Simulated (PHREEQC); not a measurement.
A solution holds 0.026 mol Na2HAsO4, 0.26 mol H2SO4 and 0.00012 mol CuSO4 per kg of water, at 25 °C. It is in equilibrium with CO2 at log p = -3.4 (atm). Otherwise closed; pH follows from the charge balance.

All values are PHREEQC results (ion-association model, wateq4f.dat), not measurements.

Each row changes one thing in this solution. This is a speciation only: nothing precipitates in the calculation.

```json
[
 {"case": "as made", "pH": "0.72", "ionic strength (mol/kgw)": "0.330", "HSO4- (mol/kgw)": "0.224", "Na+ (mol/kgw)": "0.0499", "SO4-2 (mol/kgw)": "0.0345", "H3AsO4 (mol/kgw)": "0.0250", "SI of Mirabilite (Na2SO4:10H2O)": "-3.90", "SI of Chalcanthite (CuSO4:5H2O)": "-4.09"},
 {"case": "CuSO4 from 0.00012 to 0.0012 mol/kgw", "pH": "0.72", "ionic strength (mol/kgw)": "0.332", "HSO4- (mol/kgw)": "0.224", "Na+ (mol/kgw)": "0.0499", "SO4-2 (mol/kgw)": "0.0347", "H3AsO4 (mol/kgw)": "0.0250", "SI of Mirabilite (Na2SO4:10H2O)": "-3.89", "SI of Chalcanthite (CuSO4:5H2O)": "-3.09"},
 {"case": "temperature from 25 to 60 °C", "pH": "0.76", "ionic strength (mol/kgw)": "0.296", "HSO4- (mol/kgw)": "0.241", "Na+ (mol/kgw)": "0.0507", "SO4-2 (mol/kgw)": "0.0177", "H3AsO4 (mol/kgw)": "0.0252", "SI of Mirabilite (Na2SO4:10H2O)": "-5.66", "SI of Chalcanthite (CuSO4:5H2O)": "-4.47"},
 {"case": "Na2HAsO4 from 0.026 to 0.0052 mol/kgw", "pH": "0.66", "ionic strength (mol/kgw)": "0.322", "HSO4- (mol/kgw)": "0.229", "Na+ (mol/kgw)": "___", "SO4-2 (mol/kgw)": "___", "H3AsO4 (mol/kgw)": "0.00503", "SI of Mirabilite (Na2SO4:10H2O)": "-5.33", "SI of Chalcanthite (CuSO4:5H2O)": "-4.12"},
 {"case": "0.032 mol/kgw NaOH added", "pH": "0.77", "ionic strength (mol/kgw)": "0.337", "HSO4- (mol/kgw)": "0.218", "Na+ (mol/kgw)": "0.0803", "SO4-2 (mol/kgw)": "0.0381", "H3AsO4 (mol/kgw)": "0.0249", "SI of Mirabilite (Na2SO4:10H2O)": "-3.44", "SI of Chalcanthite (CuSO4:5H2O)": "-4.07"},
 {"case": "Na2HAsO4 from 0.026 to 0.013 mol/kgw", "pH": "0.68", "ionic strength (mol/kgw)": "___", "HSO4- (mol/kgw)": "0.227", "Na+ (mol/kgw)": "0.0250", "SO4-2 (mol/kgw)": "0.0320", "H3AsO4 (mol/kgw)": "0.0126", "SI of Mirabilite (Na2SO4:10H2O)": "-4.52", "SI of Chalcanthite (CuSO4:5H2O)": "-4.11"},
 {"case": "CuSO4 from 0.00012 to 0.000108 mol/kgw", "pH": "0.72", "ionic strength (mol/kgw)": "0.330", "HSO4- (mol/kgw)": "0.224", "Na+ (mol/kgw)": "0.0499", "SO4-2 (mol/kgw)": "0.0345", "H3AsO4 (mol/kgw)": "0.0250", "SI of Mirabilite (Na2SO4:10H2O)": "-3.90", "SI of Chalcanthite (CuSO4:5H2O)": "-4.14"},
 {"case": "H2SO4 from 0.26 to 0.39 mol/kgw", "pH": "0.54", "ionic strength (mol/kgw)": "0.469", "HSO4- (mol/kgw)": "0.349", "Na+ (mol/kgw)": "0.0499", "SO4-2 (mol/kgw)": "0.0392", "H3AsO4 (mol/kgw)": "0.0253", "SI of Mirabilite (Na2SO4:10H2O)": "-3.93", "SI of Chalcanthite (CuSO4:5H2O)": "___"}
]
```

Task: Complete the blanks.

Result: 
- Na2HAsO4 from 0.026 to 0.0052 mol/kgw, Na+ (mol/kgw): 0.0100
- Na2HAsO4 from 0.026 to 0.0052 mol/kgw, SO4-2 (mol/kgw): 0.0307
- Na2HAsO4 from 0.026 to 0.013 mol/kgw, ionic strength (mol/kgw): 0.325
- H2SO4 from 0.26 to 0.39 mol/kgw, SI of Chalcanthite (CuSO4:5H2O): -4.13

Constants without temperature data keep their 25 °C values here. The database has no arsenate complexes of Cu.
